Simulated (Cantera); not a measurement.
Source: NASA polynomial tables (part measured, part estimated), evaluated in Cantera. Values are per mole of reaction as written; species without (g) are pure solids or liquids, kept so even where they would boil at 1 bar. VO: taken at fixed stoichiometry.

5 N2O(g) + V2O5 ⇌ 2 V + 10 NO(g), with ΔH° = 2055.3 kJ and ΔS° = 934.9 J/K at 300 K.

### Question
How far is the shortcut ΔG° ≈ ΔH°(300 K) − T·ΔS°(300 K) from the full temperature-dependent value at 2073, 2223, 2373, 2523, 2673, 2823 K?

### Answer
| T (K) | shortcut (kJ) | full (kJ) | difference (kJ) | difference in log10 K | condensed phases |
|---|---|---|---|---|---|
| 2073 | 117.4 | 273.1 | -155.7 | 3.92 | V2O5(l), V(s) |
| 2223 | -22.9 | 154.8 | -177.7 | 4.17 | V2O5(l), V(l) |
| 2373 | -163.1 | 34.5 | -197.6 | 4.35 | V2O5(l), V(l) |
| 2523 | -303.3 | -85.5 | -217.9 | 4.51 | V2O5(l), V(l) |
| 2673 | -443.6 | -205.1 | -238.5 | 4.66 | V2O5(l), V(l) |
| 2823 | -583.8 | -324.3 | -259.4 | 4.80 | V2O5(l), V(l) |
The shortcut ignores heat capacities and the phase changes listed.
